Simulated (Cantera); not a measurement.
Cantera run:

```python
import numpy as np
import cantera as ct

gas_names = """
    O3 N2
""".split()
cond_names = """
    CrN(s) Cr2O3(s) Cr2O3(L)
""".split()


# ... load() reads the species with a 1 bar reference pressure and builds the phases ...
species = {s.name: s for s in load("nasa_gas.yaml", gas_names) + load("nasa_condensed.yaml", cond_names)}
# Each term lists the table entries of one substance; the one whose range holds T is used.
reactions = {
    '2 CrN + O3(g) = Cr2O3 + N2(g)':
        [(-2, ['CrN(s)']), (-1, ['O3']), (1, ['Cr2O3(s)', 'Cr2O3(L)']), (1, ['N2'])],
}


def pick(names, T):
    return next(species[n] for n in names if species[n].thermo.min_temp <= T <= species[n].thermo.max_temp)


results = []
for label, terms in reactions.items():
    print(label)
    print("     T/K   dH/kJ  dS/(J/K)   dG/kJ   log10 K")
    for T in [300, 1400, 1500, 1600, 1700, 1800, 1900]:
        used = [(nu, pick(names, T)) for nu, names in terms]
        dH = sum(nu * s.thermo.h(T) for nu, s in used) / 1e6
        dS = sum(nu * s.thermo.s(T) for nu, s in used) / 1e3
        dG = dH - T * dS / 1e3
        logK = -dG * 1e6 / (ct.gas_constant * T * np.log(10))
        results.append((label, T, dH, dS, dG, logK, [s.name for _, s in used]))
        print(f"{T:8g} {dH:8.1f} {dS:8.1f} {dG:8.1f} {logK:8.2f}")
```

Output:

```
2 CrN + O3(g) = Cr2O3 + N2(g)
     T/K   dH/kJ  dS/(J/K)   dG/kJ   log10 K
     300  -1042.3    -42.0  -1029.7   179.28
    1400  -1043.3    -42.2   -984.2    36.72
    1500  -1043.7    -42.4   -980.0    34.13
    1600  -1044.2    -42.8   -975.8    31.85
    1700  -1044.9    -43.2   -971.5    29.85
    1800  -1045.7    -43.7   -967.1    28.06
    1900  -1046.8    -44.2   -962.7    26.47
```

Cantera with NASA thermochemical tables; ideal gases at 1 bar, condensed phases pure. Condensed species are held in their standard states even where they would react or evaporate.
